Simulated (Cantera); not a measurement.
## Reactions in the system Ca-N-O

Standard-state values (1 bar) from the NASA 1993 polynomials, evaluated with Cantera. Values are per mole of reaction as written; species without (g) are pure solids or liquids, kept so even where they would boil at 1 bar.

N(g) + 2 CaO = NO2(g) + 2 Ca(g)

```csv
T (K),ΔH° (kJ),ΔS° (J/K),ΔG° (kJ),log10 K
300,1187.2,320.0,1091.2,-190.00
1423,1149.6,268.7,767.2,-28.16
1473,1147.8,267.5,753.8,-26.73
1523,1146.0,266.3,740.5,-25.40
1573,1144.2,265.1,727.2,-24.15
1623,1142.5,264.0,714.0,-22.98
1673,1140.6,262.9,700.8,-21.88
1723,1138.8,261.8,687.7,-20.85
1773,1137.0,260.8,674.6,-19.87
1823,1135.1,259.7,661.6,-18.96
```

O3(g) + 3 Ca = 3 CaO

```json
[
 {"T (K)": "300", "ΔH° (kJ)": "-2047.0", "ΔS° (J/K)": "-251.8", "ΔG° (kJ)": "-1971.5", "log10 K": "343.26", "condensed phases": "Ca(s), CaO(s)"},
 {"T (K)": "1423", "ΔH° (kJ)": "-2068.4", "ΔS° (J/K)": "-265.2", "ΔG° (kJ)": "-1691.0", "log10 K": "62.07", "condensed phases": "Ca(l), CaO(s)"},
 {"T (K)": "1473", "ΔH° (kJ)": "-2068.6", "ΔS° (J/K)": "-265.4", "ΔG° (kJ)": "-1677.7", "log10 K": "59.49", "condensed phases": "Ca(l), CaO(s)"},
 {"T (K)": "1523", "ΔH° (kJ)": "-2068.8", "ΔS° (J/K)": "-265.5", "ΔG° (kJ)": "-1664.5", "log10 K": "57.09", "condensed phases": "Ca(l), CaO(s)"},
 {"T (K)": "1573", "ΔH° (kJ)": "-2069.0", "ΔS° (J/K)": "-265.6", "ΔG° (kJ)": "-1651.2", "log10 K": "54.83", "condensed phases": "Ca(l), CaO(s)"},
 {"T (K)": "1623", "ΔH° (kJ)": "-2069.2", "ΔS° (J/K)": "-265.8", "ΔG° (kJ)": "-1637.9", "log10 K": "52.71", "condensed phases": "Ca(l), CaO(s)"},
 {"T (K)": "1673", "ΔH° (kJ)": "-2069.4", "ΔS° (J/K)": "-265.9", "ΔG° (kJ)": "-1624.6", "log10 K": "50.72", "condensed phases": "Ca(l), CaO(s)"},
 {"T (K)": "1723", "ΔH° (kJ)": "-2069.7", "ΔS° (J/K)": "-266.0", "ΔG° (kJ)": "-1611.3", "log10 K": "48.85", "condensed phases": "Ca(l), CaO(s)"},
 {"T (K)": "1773", "ΔH° (kJ)": "-2069.9", "ΔS° (J/K)": "-266.2", "ΔG° (kJ)": "-1598.0", "log10 K": "47.08", "condensed phases": "Ca(l), CaO(s)"},
 {"T (K)": "1823", "ΔH° (kJ)": "-2070.2", "ΔS° (J/K)": "-266.3", "ΔG° (kJ)": "-1584.7", "log10 K": "45.41", "condensed phases": "Ca(l), CaO(s)"}
]
```
